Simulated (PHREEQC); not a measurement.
Predominance of Mn at 25 °C: total Mn 3e-05 mol/kgw, in an inert sodium salt; pH is set by adding NaOH or an inert acid, and the ionic strength runs from 0.10 to 0.63 mol/kgw over the map. No CO2 enters from the air. The second axis is log10 of total C(4) in mol/kgw; Mn is present as Mn(2), closed to oxygen. Only these solids could form: Rhodochrosite, Pyrochroite.  Each point names the form that holds most of the Mn.

All values are PHREEQC results (ion-association model, wateq4f.dat), not measurements.

```
log total C(4) | pH from 4 to 13 in steps of 0.56
    -1 | a a a a d b b b b b b b b b b c c
 -1.42 | a a a a a b b b b b b b b b b c c
 -1.83 | a a a a a b b b b b b b b b c c c
 -2.25 | a a a a a a b b b b b b b b c c c
 -2.67 | a a a a a a b b b b b b b b c c c
 -3.08 | a a a a a a a b b b b b b c c c c
  -3.5 | a a a a a a a a b b b b b c c c c
 -3.92 | a a a a a a a a a b b b b c c c c
 -4.33 | a a a a a a a a a a b b c c c c c
 -4.75 | a a a a a a a a a a a a c c c c c
 -5.17 | a a a a a a a a a a a a c c c c c
 -5.58 | a a a a a a a a a a a a c c c c c
    -6 | a a a a a a a a a a a a c c c c c
```

Key: a = Mn+2, b = Rhodochrosite (solid), c = Pyrochroite (solid), d = MnHCO3+.

Phases and species missing from the database can't appear, and slow reactions may keep a real system off this map.
